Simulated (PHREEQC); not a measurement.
Metal-bearing waste water (model solution)

Solution (25 °C): 9.4 mmol/kgw NiSO4, 0.11 mmol/kgw CaCl2 and 0.071 mmol/kgw HCl. Closed to the air; pH follows from the charge balance.

All values are PHREEQC results (ion-association model, wateq4f.dat), not measurements.

Each row changes one thing in this solution. This is a speciation only: nothing precipitates in the calculation.

| case | pH | ionic strength (mol/kgw) | Ca+2 (mol/kgw) | SI of Portlandite (Ca(OH)2) |
|---|---|---|---|---|
| as made | 4.34 | 0.0275 | 7.87e-5 | -18.48 |
| HCl replaced by LiCl at the same molality | 6.21 | 0.0275 | 7.87e-5 | -14.75 |
| temperature from 25 to 15 °C | 4.32 | 0.0280 | 8.02e-5 | -19.30 |
| NiSO4 left out | 4.16 | 0.000401 | 0.000110 | -18.48 |
| temperature from 25 to 50 °C | 4.42 | 0.0266 | 7.55e-5 | -16.60 |
| diluted 5-fold with water | 4.93 | 0.00655 | 1.89e-5 | -17.81 |
| 0.0016 mol/kgw SrBr2 added | 4.34 | 0.0314 | 8.08e-5 | -18.50 |

Species that the database lacks are ignored. Some of these states are supersaturated (in Celestite, for instance). Constants without temperature data keep their 25 °C values here.
